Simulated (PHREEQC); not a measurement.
0.012 g of hydrous ferric oxide (600 m²/g; 0.2 weak and 0.005 strong sites per Fe, Dzombak-Morel constants, diffuse double layer) in 1 kg of water with 0.01 mol/kgw of an inert sodium salt and 0.014 mmol/kgw PbCl2, 0.00021 mmol/kgw ZnCl2 and 0.039 mmol/kgw CdCl2, at 25 °C; the pH is set by adding NaOH or the inert anion's acid. Oxygen alone is held at its pressure in air (log pO2 = -0.68). The system is closed to CO2. Precipitation was switched off in this run.

Base run: PHREEQC, ion-association model, wateq4f.dat. Each further column changes one thing. The table gives Pb sorbed (%).

| pH | base | no electrostatic term (-no_edl) | background salt from 0.01 to 0.001 mol/kgw | oxide from 0.012 to 0.06 g/kgw |
|---|---|---|---|---|
| 3 | 0.1 | 0.1 | 0.1 | 0.4 |
| 3.75 | 1.5 | 1.9 | 1.3 | 7.0 |
| 4.12 | 3.2 | 3.8 | 2.9 | 15.3 |
| 4.88 | 5.0 | 5.8 | … | 24.7 |
| 5.25 | 6.3 | 9.8 | 6.0 | 29.5 |
| 6 | 22.8 | 57.4 | 20.9 | 68.4 |
| 6.75 | 59.7 | … | 56.7 | 97.1 |
| 7.12 | 73.8 | 98.6 | … | 99.2 |
| 7.88 | 88.5 | 99.5 | … | 99.9 |
| 8.25 | 90.1 | 99.4 | 87.7 | 99.9 |
| 9 | 84.4 | 97.7 | 81.7 | 100.0 |

### Question
What belongs in the gaps?

### Answer

- 4.88, background salt from 0.01 to 0.001 mol/kgw: 4.9
- 6.75, no electrostatic term (-no_edl): 95.7
- 7.12, background salt from 0.01 to 0.001 mol/kgw: 70.9
- 7.88, background salt from 0.01 to 0.001 mol/kgw: 86.0

The oxide is taken as insoluble; below pH 4 it would dissolve.
